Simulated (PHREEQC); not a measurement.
PHREEQC input (ion-association model, phreeqc.dat):

```
SOLUTION 1
  temp 25
  units mmol/kgw
  pH 7 charge
  Br 2.7
  Cl 5.23
  Al 1.7
  K 0.13
END
```

Output (species under 1e-08 mol/kgw left out):

```
Initial solution 1.

-----------------------------Solution composition------------------------------

	Elements           Molality       Moles

	Al                1.700e-03   1.700e-03
	Br                2.700e-03   2.700e-03
	Cl                5.230e-03   5.230e-03
	K                 1.300e-04   1.300e-04

----------------------------Description of solution----------------------------

                                       pH  =   2.611      Charge balance
                                       pe  =   4.000
    Specific Conductance (µS/cm,  25°C)  = 1691
                        Density (g/cm³)  =   0.99741
                               Volume (L)  =   1.00306
                        Activity of water  =   1.000
                 Ionic strength (mol/kgw)  =   1.302e-02
                       Mass of water (kg)  =   1.000e+00
                 Total alkalinity (eq/kg)  =  -2.700e-03
                       Temperature (°C)  =  25.00
                  Electrical balance (eq)  =   1.012e-11
 Percent error, 100*(Cat-|An|)/(Cat+|An|)  =   0.00
                               Iterations  =  11
                                  Total H  = 1.110151e+02
                                  Total O  = 5.550622e+01

----------------------------Distribution of species----------------------------

                                               Log       Log       Log    mole V
   Species          Molality    Activity  Molality  Activity     Gamma  cm³/mol

   H+              2.704e-03   2.447e-03    -2.568    -2.611    -0.044      0.00
   H2O             5.551e+01   9.998e-01     1.744    -0.000     0.000     18.07
Al            1.700e-03
   Al+3            1.696e-03   6.881e-04    -2.771    -3.162    -0.392    -41.80
   AlOH+2          4.362e-06   2.793e-06    -5.360    -5.554    -0.194    -27.52
   Al(OH)2+        1.000e-08   8.947e-09    -8.000    -8.048    -0.048     (0)
Br            2.700e-03
   Br-             2.700e-03   2.394e-03    -2.569    -2.621    -0.052     24.64
Cl            5.230e-03
   Cl-             5.230e-03   4.650e-03    -2.281    -2.333    -0.051     18.15
K             1.300e-04
   K+              1.300e-04   1.155e-04    -3.886    -3.937    -0.051      9.08

------------------------------Saturation indices-------------------------------

  Phase               SI** log IAP   log K(298 K,   1 atm)

  Al(OH)3(a)       -6.13      4.67   10.80  Al(OH)3
  Gibbsite         -3.44      4.67    8.11  Al(OH)3
  H2(g)           -13.27    -16.37   -3.10  H2
  H2O(g)           -1.50     -0.00    1.50  H2O
  O2(g)           -56.74    -59.63   -2.89  O2
  Sylvite          -7.17     -6.27    0.90  KCl

**For a gas, SI = log10(fugacity). Fugacity = pressure * phi / 1 atm.
  For ideal gases, phi = 1.
```

No solid was allowed to form. Rows of some solids may be left out of the saturation table. The pe isn't typed and stays at its default of 4, so the indices of metals, sulfur and redox gases mean little.
